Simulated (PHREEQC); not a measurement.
Predominance of Ag at 25 °C: total Ag 2e-06 mol/kgw, in an inert sodium salt; pH is set by adding NaOH or an inert acid, and the ionic strength runs from 0.0010 to 0.14 mol/kgw over the map. No CO2 enters from the air. The second axis is pe, inside the stability field of water, with full redox equilibrium. Only these solids could form: Ag2O, AgMetal.  Each point names the form that holds most of the Ag.

Equilibrium calculation in PHREEQC: ion-association model, wateq4f.dat.

Question: Which form predominates at each of these points? (1) pH 5, pe -1 (Eh -0.06 V); (2) pH 2, pe 9.5 (Eh 0.56 V); (3) pH 1, pe 11 (Eh 0.65 V).

Answer: (1) AgMetal (solid); (2) Ag+; (3) Ag+.

Phases and species missing from the database can't appear, and slow reactions may keep a real system off this map.
